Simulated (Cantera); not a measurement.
A freely propagating, adiabatic, planar premixed flame of C₂H₄ : O₂ : N₂ = 1 : 2.14 : 8.06 (molar parts), equivalence ratio 1.4, unburnt at 648 K and 7.00 bar; mixture-averaged transport, grid criteria slope 0.08 and curve 0.16, no radiation.

Computed with Cantera and GRI-Mech 3.0 (53 species, 325 reactions). GRI-Mech 3.0 was tuned for natural gas; its chemistry of ethylene as a main component is partial and can be far from experiment. Burning velocities carry a grid error of a few per cent, more on coarse grids.

Q: What does this change do: C2H4 1 to 1.3 parts?

A: 
| quantity | before | after |
|---|---|---|
| laminar burning velocity | 214 cm/s | 145 cm/s |
| thermal thickness | 0.0372 mm | 0.0481 mm |
| peak x(C₂H₆) | 0.000347 | 0.000467 |
| peak x(C₂H₂) | 0.00664 | 0.0147 |

Q: What does this change do: inlet temperature 648 to 375 K?

A: 
```json
[
 {"quantity": "laminar burning velocity", "before": "214 cm/s", "after": "74.0 cm/s"},
 {"quantity": "thermal thickness", "before": "0.0372 mm", "after": "0.0454 mm"},
 {"quantity": "peak x(C₂H₆)", "before": "0.000347", "after": "0.000359"},
 {"quantity": "peak x(C₂H₂)", "before": "0.00664", "after": "0.00554"}
]
```
